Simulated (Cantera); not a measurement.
Input (Python, Cantera):

```python
import numpy as np
import cantera as ct

gas = ct.Solution("gri30.yaml")
gas.TPX = 1275, 1700000, {'CH4': 0.0028, 'O2': 0.0068, 'N2': 1, 'H2O': 0.0027}
reactor = ct.IdealGasConstPressureReactor(gas, energy="off", clone=False)
net = ct.ReactorNet([reactor])
net.rtol, net.atol = 1e-08, 1e-18
show = ['CH4', 'O2', 'NO', 'H2O2', 'CO', 'CH2CO']
times = np.geomspace(2e-05, 30, 10)

steps = ct.SolutionArray(gas, extra=["t"])
rows = []
print(f"{'t/s':>10s}{'T/K':>9s}{'P/Pa':>11s}" + "".join(f"{s:>11s}" for s in show))
for t in times:
    while net.time < t:
        t_next = net.step()
        steps.append(gas.state, t=t_next)
    rows.append([np.interp(t, steps.t, y) for y in (steps.T, steps.P, *steps(*show).X.T)])
    print(f"{t:10.3e}{rows[-1][0]:9.1f}{rows[-1][1]:11.4g}" + "".join(f"{x:11.3e}" for x in rows[-1][2:]))
rate = np.gradient(steps.T, steps.t)
print("integrator steps:", len(steps.t))
if steps.T.max() > steps.T[0] + 200:
    print(f"time of steepest temperature rise: {steps.t[rate.argmax()]:.4e} s")
gas.TPX = 1275, 1700000, {'CH4': 0.0028, 'O2': 0.0068, 'N2': 1, 'H2O': 0.0027}
gas.equilibrate("TP")
print(f"equilibrium (TP): T = {gas.T:.1f} K  " + "  ".join(f"{s} {gas[s].X[0]:.3e}" for s in show))
```

Output:

```
       t/s      T/K       P/Pa        CH4         O2         NO       H2O2         CO      CH2CO
 2.000e-05   1275.0    1.7e+06  2.766e-03  6.717e-03  4.267e-19  4.120e-12  2.891e-15  2.156e-23
 9.711e-05   1275.0    1.7e+06  2.766e-03  6.717e-03  3.754e-18  2.694e-11  3.077e-13  4.901e-20
 4.715e-04   1275.0    1.7e+06  2.766e-03  6.717e-03  5.544e-17  9.783e-11  5.125e-11  2.563e-16
 2.289e-03   1275.0    1.7e+06  2.765e-03  6.717e-03  1.215e-15  1.860e-10  1.372e-08  1.647e-12
 1.112e-02   1275.0    1.7e+06  2.750e-03  6.708e-03  1.834e-14  5.736e-10  1.231e-06  6.531e-10
 5.397e-02   1275.0    1.7e+06  3.491e-04  3.406e-03  1.328e-09  2.937e-07  1.871e-03  2.097e-05
 2.621e-01   1275.0    1.7e+06  4.051e-20  1.186e-03  2.802e-08  2.073e-10  7.700e-07  4.989e-22
 1.272e+00   1275.0    1.7e+06  4.676e-21  1.185e-03  2.919e-08  5.263e-11  1.805e-09  1.253e-23
 6.179e+00   1275.0    1.7e+06  4.465e-21  1.185e-03  2.943e-08  5.251e-11  1.801e-09  1.037e-23
 3.000e+01   1275.0    1.7e+06  3.585e-21  1.185e-03  2.973e-08  5.251e-11  1.801e-09  4.222e-24
integrator steps: 2038
equilibrium (TP): T = 1275.0 K  CH4 2.265e-34  O2 1.171e-03  NO 2.819e-05  H2O2 5.220e-11  CO 1.812e-09  CH2CO 2.869e-40
```

Detailed kinetics in Cantera: GRI-Mech 3.0 (53 species, 325 reactions). The pressure lies above the range GRI-Mech 3.0 was tuned for (to about 10 atm).
